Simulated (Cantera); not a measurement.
Feed: 1 mol acetone, 1.5 mol H₂, held at 5400 Torr.

Method: chemical equilibrium by Gibbs-energy minimisation in Cantera with the NASA 1993 tables (ideal gas, pure condensed phases). Candidate condensed phases: C, C₆H₆, C₇H₈, C₈H₁₈, H₂O; 110 gas species. The feed counts by its element totals alone. Equilibrium is a limit: real reactors are often held back by kinetics, nucleation or transport. All values below are at 898 K.

Base state: H₂ 0.391, CH₄ 0.353, H₂O 0.196, CO₂ 0.0320, CO 0.0275, C₂H₆ 2.08e-5 (mole fractions); condensed: C(graphite).

Question: What changes in the equilibrium state with this change: acetone replaced by C₆H₆?

Answer: 
```tsv
species	before	after
CH₄	0.353	0.524
H₂	0.391	0.476
C₂H₆	2.08e-5	3.75e-5
H₂O	0.196	0
CO₂	0.0320	0
CO	0.0275	0
C(graphite), mol	1.56	4.45
```
